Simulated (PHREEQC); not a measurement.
Consider water at 20 °C with 0.23 mol SrCl2, 0.0089 mol Na2SO4 and 0.37 mol NaCl per kg of water. Closed to the air; pH follows from the charge balance.

All values are PHREEQC results (ion-association model, wateq4f.dat), not measurements.

Each row changes one thing in this solution. No solid was allowed to form.

```
case                                            pH  ionic strength (mol/kgw)  SO4-2 (mol/kgw)  NaSO4- (mol/kgw)  HSO4- (mol/kgw)  SI of Halite (NaCl)  SI of Mirabilite (Na2SO4:10H2O)
--------------------------------------------  ----  ------------------------  ---------------  ----------------  ---------------  -------------------  -------------------------------
as made                                       6.98                      1.07          0.00358           0.00112          8.03e-9                -2.43                            -3.13
NaCl replaced by LiCl at the same molality    6.98                      1.07          0.00364           5.25e-5          8.16e-9                -3.77                            -5.80
temperature from 20 to 35 °C                  6.78                      1.07          0.00339           0.00112          1.62e-8                -2.47                            -3.87
SrCl2 replaced by MnCl2 at the same molality  6.14                     0.879          0.00452           0.00150          7.47e-8                -2.48                            -3.00
NaCl from 0.37 to 0.555 mol/kgw               6.98                      1.25          0.00356           0.00158          7.61e-9                -2.17                            -2.84
```

The ionic strength passes 0.7 mol/kgw, the rough limit of the ion-association models, in every such run. Species that the database lacks are ignored. Some of these states are supersaturated (in Celestite, for instance).
